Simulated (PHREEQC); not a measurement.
Dissolve 0.008 mol NaOH, 0.00031 mol MgSO4 and 0.00027 mol LiCl per kg of water at 25 °C. Closed to the air; pH follows from the charge balance.

Model: ion-association model, wateq4f.dat, run in PHREEQC.

No solid was allowed to form.

**Question.** Estimate the pH.

**Answer.** pH 11.85.

**Question.** In which forms is S present?

**Answer.** SO4-2 96 %, NaSO4- 2.6 %, MgSO4 1.1 % of the S.

The solution is supersaturated, for example in Brucite, so a real one may precipitate; this is no full list. Complexes and solids missing from the database can't appear.
